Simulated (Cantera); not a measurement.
A closed system holds: 1 mol CCl4, 2.4 mol H2, equilibrated at 1627 °C and 750 Torr.

These are equilibrium values from Cantera (NASA tables, ideal gas, pure condensed phases), not measurements of a reactor. Candidate condensed phases: C, C6H6, C7H8, C8H18; 91 gas species. Equilibrium is a limit: real reactors are often held back by kinetics, nucleation or transport.

Base state: HCl 0.906, H2 0.0916, Cl 0.00179, H 0.000240, C2H2 (acetylene) 3.50e-5, Cl2 1.32e-5 (mole fractions); condensed: C(graphite).

What changes in the equilibrium state with this change: 0.83 mol Cl2 added?


```json
[
 {"species": "HCl", "before": "0.906", "after": "0.876"},
 {"species": "Cl", "before": "0.00179", "after": "0.0902"},
 {"species": "Cl2", "before": "1.32e-5", "after": "0.0334"},
 {"species": "H2", "before": "0.0916", "after": "3.38e-5"},
 {"species": "C2H2 (acetylene)", "before": "3.50e-5", "after": "1.29e-8"},
 {"species": "C2Cl2", "before": "4.42e-9", "after": "1.12e-5"},
 {"species": "H", "before": "0.000240", "after": "4.62e-6"},
 {"species": "C(graphite), mol", "before": "1.000", "after": "1.000"}
]
```

What changes in the equilibrium state with this change: temperature from 1627 °C to 3275 °C?


```csv
species,before,after
Cl,0.00179,0.352
HCl,0.906,0.263
H,0.000240,0.214
C3,<1e-9,0.0237
C2H,1.20e-9,0.0114
C2H2 (acetylene),3.50e-5,0.0172
H2,0.0916,0.106
C,<1e-9,0.00341
C2,<1e-9,0.00324
C5,<1e-9,0.00120
C4,<1e-9,0.000251
"C(graphite), mol",1.000,0
```
The tables' values for CCl are old estimates; treat these amounts as uncertain.
